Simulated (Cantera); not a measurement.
Cantera run:

```python
import numpy as np
import cantera as ct

gas_names = """
    Fe FeO Fe(OH)2 H HO2 H2 H2O H2O2 H2S H2SO4 O OH O2 O3 S SH SO SO2 SO3 S2 S2O S8
""".split()
cond_names = """
    Fe(a) Fe(c) Fe(d) Fe(L) FeO(s) FeO(L) Fe(OH)2(s) Fe(OH)3(s) FeS(a) FeS(b) FeS(c) FeS(L) FeSO4(s)
    FeS2(s) Fe2O3(s) Fe2S3O12(s) Fe3O4(s) H2O(s) H2O(L) H2SO4(L) S(cr1) S(cr2) S(L)
""".split()


# ... load() reads the species with a 1 bar reference pressure and builds the phases ...
atoms = {
    'FeS2': {'Fe': 1, 'S': 2},
    'H2': {'H': 2},
    'H2O': {'H': 2, 'O': 1},
}
top_T = {'FeSO4(s)': 950, 'FeS2(s)': 1010, 'Fe2O3(s)': 1830, 'Fe2S3O12(s)': 1100, 'Fe3O4(s)': 1870}  # K; cautious upper limits of use, not melting points


# ... equilibrate(T, P, feed) seeds the gas with the atoms and calls Mixture.equilibrate('TP', solver="vcs", rtol=1e-11, max_steps=5000) ...
results = []
feed = {'FeS2': 1, 'H2': 13, 'H2O': 0.038}  # mol
for P in [10, 36, 130, 460, 1700, 6000, 22000, 77000, 280000, 1000000]:
    for T in [700, 800, 900, 1000, 1100, 1200, 1300, 1400, 1500, 1600, 1700]:
        mix = equilibrate(T, P, feed)
        results.append((T, P, feed, dict(zip(mix.species_names, mix.species_moles))))

for T, P, feed, n in results:
    print(f"{T:7g} {P:10.4g}  " + (" + ".join(c for c in cond_names if n.get(c, 0) > 1e-12) or "gas only"))
```

Result:

```
    700         10  FeS(c)
    800         10  FeS(c)
    900         10  FeS(c)
   1000         10  FeS(c)
   1100         10  FeS(c)
   1200         10  FeS(c)
   1300         10  FeS(c)
   1400         10  Fe(c) + FeS(c)
   1500         10  Fe(c)
   1600         10  Fe(c)
   1700         10  Fe(d)
    700         36  FeS(c)
    800         36  FeS(c)
    900         36  FeS(c)
   1000         36  FeS(c)
   1100         36  FeS(c)
   1200         36  FeS(c)
   1300         36  FeS(c)
   1400         36  FeS(c)
   1500         36  Fe(c) + FeS(L)
   1600         36  Fe(c)
   1700         36  Fe(d)
    700        130  FeS(c)
    800        130  FeS(c)
    900        130  FeS(c)
   1000        130  FeS(c)
   1100        130  FeS(c)
   1200        130  FeS(c)
   1300        130  FeS(c)
   1400        130  FeS(c)
   1500        130  FeS(L)
   1600        130  Fe(c) + FeS(L)
   1700        130  Fe(d)
    700        460  FeS(c)
    800        460  FeS(c)
    900        460  FeS(c)
   1000        460  FeS(c)
   1100        460  FeS(c)
   1200        460  FeS(c)
   1300        460  FeS(c)
   1400        460  FeS(c)
   1500        460  FeS(L)
   1600        460  FeS(L)
   1700        460  Fe(d) + FeS(L)
    700       1700  FeS(c)
    800       1700  FeS(c)
    900       1700  FeS(c)
   1000       1700  FeS(c)
   1100       1700  FeS(c)
   1200       1700  FeS(c)
   1300       1700  FeS(c)
   1400       1700  FeS(c)
   1500       1700  FeS(L)
   1600       1700  FeS(L)
   1700       1700  FeS(L)
    700       6000  FeS(c)
    800       6000  FeS(c)
    900       6000  FeS(c)
   1000       6000  FeS(c)
   1100       6000  FeS(c)
   1200       6000  FeS(c)
   1300       6000  FeS(c)
   1400       6000  FeS(c)
   1500       6000  FeS(L)
   1600       6000  FeS(L)
   1700       6000  FeS(L)
    700    2.2e+04  FeS(c)
    800    2.2e+04  FeS(c)
    900    2.2e+04  FeS(c)
   1000    2.2e+04  FeS(c)
   1100    2.2e+04  FeS(c)
   1200    2.2e+04  FeS(c)
   1300    2.2e+04  FeS(c)
   1400    2.2e+04  FeS(c)
   1500    2.2e+04  FeS(L)
   1600    2.2e+04  FeS(L)
   1700    2.2e+04  FeS(L)
    700    7.7e+04  FeS(c)
    800    7.7e+04  FeS(c)
    900    7.7e+04  FeS(c)
   1000    7.7e+04  FeS(c)
   1100    7.7e+04  FeS(c)
   1200    7.7e+04  FeS(c)
   1300    7.7e+04  FeS(c)
   1400    7.7e+04  FeS(c)
   1500    7.7e+04  FeS(L)
   1600    7.7e+04  FeS(L)
   1700    7.7e+04  FeS(L)
    700    2.8e+05  FeS(c)
    800    2.8e+05  FeS(c)
    900    2.8e+05  FeS(c)
   1000    2.8e+05  FeS(c)
   1100    2.8e+05  FeS(c)
   1200    2.8e+05  FeS(c)
   1300    2.8e+05  FeS(c)
   1400    2.8e+05  FeS(c)
   1500    2.8e+05  FeS(L)
   1600    2.8e+05  FeS(L)
   1700    2.8e+05  FeS(L)
    700      1e+06  FeS(c)
    800      1e+06  FeS(c)
    900      1e+06  FeS(c)
   1000      1e+06  FeS(c)
   1100      1e+06  FeS(c)
   1200      1e+06  FeS(c)
   1300      1e+06  FeS(c)
   1400      1e+06  FeS(c)
   1500      1e+06  FeS(L)
   1600      1e+06  FeS(L)
   1700      1e+06  FeS(L)
```

Equilibrium computed with Cantera from the NASA thermochemical tables; the gas is ideal and each condensed phase is pure. Metal and sulfide melt together well below either melting point, which pure phases cannot show. Mutual solubility and eutectic melting of coexisting phases are not modelled. FeS: taken at fixed stoichiometry.
